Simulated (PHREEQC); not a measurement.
# Spent oxide etchant: an equilibrium model

A solution holds 0.015 mol/kgw HF, 0.0011 mol/kgw (NH4)2SiF6 and 7.8e-05 mol/kgw H3AsO4, at 25 °C. Closed to the air; pH follows from the charge balance.

Model: ion-association model, wateq4f.dat, run in PHREEQC.

Question: Give the saturation index SI = log(IAP/K) of SiO2(a) (SiO2), Chalcedony (SiO2), Quartz (SiO2), before anything precipitates. Which could form?

Answer: SiO2(a) -4.91; Chalcedony -4.07; Quartz -3.64. All of them are undersaturated. (pH 2.55.)

SiF6-2 is the database's only silicon fluoride.
